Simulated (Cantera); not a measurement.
Cantera with NASA thermochemical tables; ideal gases at 1 bar, condensed phases pure. Values are per mole of reaction as written; species without (g) are pure solids or liquids, kept so even where they would boil at 1 bar.

**Question.** Between 300 and 1025 K, where is each reaction favourable under standard conditions?
- 3 TiCl₂ + O₃(g) → 3 Cl₂(g) + 3 TiO(g)

**Answer.** 
- 3 TiCl₂ + O₃(g) → 3 Cl₂(g) + 3 TiO(g): ΔG° is 1307 kJ at 300 K and 710 kJ at 1025 K; it stays positive (K < 1). ΔH° is 1517 kJ and ΔS° 787 J/K at 1025 K.
